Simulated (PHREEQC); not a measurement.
Part of a PHREEQC output (ion-association model, phreeqc.dat) (species under 1e-09 mol/kgw left out):

```
Initial solution 1.

-----------------------------Solution composition------------------------------

	Elements           Molality       Moles

	K                 2.820e-03   2.820e-03
	P                 2.400e-04   2.400e-04
	Si                9.700e-04   9.700e-04

----------------------------Description of solution----------------------------

                                       pH  =  11.111      Charge balance
                                       pe  =   4.000
    Specific Conductance (µS/cm,  25°C)  = 486
                        Density (g/cm³)  =   0.99724
                               Volume (L)  =   1.00301
                        Activity of water  =   1.000
                 Ionic strength (mol/kgw)  =   3.103e-03
                       Mass of water (kg)  =   1.000e+00
                 Total alkalinity (eq/kg)  =   2.580e-03
                       Temperature (°C)  =  25.00
                  Electrical balance (eq)  =  -9.080e-18
 Percent error, 100*(Cat-|An|)/(Cat+|An|)  =  -0.00
                               Iterations  =  10
                                  Total H  = 1.110170e+02
                                  Total O  = 5.551244e+01

----------------------------Distribution of species----------------------------

                                               Log       Log       Log    mole V
   Species          Molality    Activity  Molality  Activity     Gamma  cm³/mol

   OH-             1.388e-03   1.305e-03    -2.858    -2.884    -0.027     -4.08
   H2O             5.551e+01   9.999e-01     1.744    -0.000     0.000     18.07
K             2.820e-03
   K+              2.819e-03   2.651e-03    -2.550    -2.577    -0.027      9.03
   KHPO4-          9.562e-07   9.009e-07    -6.019    -6.045    -0.026     38.14
P             2.400e-04
   HPO4-2          2.215e-04   1.743e-04    -3.655    -3.759    -0.104      6.80
   PO4-3           1.754e-05   1.013e-05    -4.756    -4.994    -0.238    -23.04
   KHPO4-          9.562e-07   9.009e-07    -6.019    -6.045    -0.026     38.14
   H2PO4-          2.310e-08   2.176e-08    -7.636    -7.662    -0.026     33.23
Si            9.700e-04
   H3SiO4-         9.152e-04   8.611e-04    -3.038    -3.065    -0.026     28.00
   H4SiO4          4.524e-05   4.528e-05    -4.344    -4.344     0.000     52.08
   H2SiO4-2        9.586e-06   7.555e-06    -5.018    -5.122    -0.103     (0)

------------------------------Saturation indices-------------------------------

  Phase               SI** log IAP   log K(298 K,   1 atm)

  Chalcedony       -0.79     -4.34   -3.55  SiO2
  H2(g)           -30.27    -33.37   -3.10  H2
  H2O(g)           -1.50     -0.00    1.50  H2O
  O2(g)           -22.75    -25.64   -2.89  O2
  Quartz           -0.36     -4.34   -3.98  SiO2
  SiO2(a)          -1.63     -4.34   -2.71  SiO2

**For a gas, SI = log10(fugacity). Fugacity = pressure * phi / 1 atm.
  For ideal gases, phi = 1.
```

What share of the P does its main species hold, and what mean charge does dissolved P carry?

HPO4-2 holds 92 % of the P; over all its species the charge per P is -2.07.

Precipitation was switched off in this run. Complexes and solids missing from the database can't appear. Rows of some solids may be left out of the saturation table. The pe isn't typed and stays at its default of 4, so the indices of metals, sulfur and redox gases mean little. The printed conductance leaves out ions that have no diffusion coefficient in the database.
